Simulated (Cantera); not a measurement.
# Fluorocarbon and chlorocarbon gases: CCl4

Charge: 1 mol CCl4, at 1675 K.

These are equilibrium values from Cantera (NASA tables, ideal gas, pure condensed phases), not measurements of a reactor. Candidate condensed phases: C; 14 gas species. Kinetics and transport are ignored.

```json
[
 {"P (Pa)": "1", "x Cl": "1.000", "x Cl2": "0.000354", "x CCl4": "<1e-12", "x C2Cl2": "1.94e-8", "x CCl3": "<1e-12", "x C2Cl4": "<1e-12", "x CCl2": "1.26e-9", "n C(graphite)": "1.00"},
 {"P (Pa)": "10", "x Cl": "0.996", "x Cl2": "0.00351", "x CCl4": "<1e-12", "x C2Cl2": "1.93e-7", "x CCl3": "5.70e-11", "x C2Cl4": "<1e-12", "x CCl2": "1.25e-8", "n C(graphite)": "1.000"},
 {"P (Pa)": "100", "x Cl": "0.967", "x Cl2": "0.0331", "x CCl4": "1.10e-10", "x C2Cl2": "1.82e-6", "x CCl3": "5.21e-9", "x C2Cl4": "6.02e-12", "x CCl2": "1.18e-7", "n C(graphite)": "1.000"},
 {"P (Pa)": "1000", "x Cl": "0.783", "x Cl2": "0.217", "x CCl4": "4.71e-8", "x C2Cl2": "1.19e-5", "x CCl3": "2.76e-7", "x C2Cl4": "2.59e-9", "x CCl2": "7.74e-7", "n C(graphite)": "1.000"},
 {"P (Pa)": "10000", "x Cl": "0.409", "x Cl2": "0.591", "x CCl4": "3.50e-6", "x C2Cl2": "3.25e-5", "x CCl3": "3.93e-6", "x C2Cl4": "1.92e-7", "x CCl2": "2.11e-6", "n C(graphite)": "1.000"},
 {"P (Pa)": "100000", "x Cl": "0.155", "x Cl2": "0.845", "x CCl4": "7.15e-5", "x C2Cl2": "4.64e-5", "x CCl3": "2.13e-5", "x C2Cl4": "3.93e-6", "x CCl2": "3.01e-6", "n C(graphite)": "1.000"}
]
```
x: gas mole fraction; n: condensed amount in mol.

From 1.00e-5 bar to 1.00 bar the condensed part is C(graphite). The main C-bearing gas is C2Cl2 throughout.
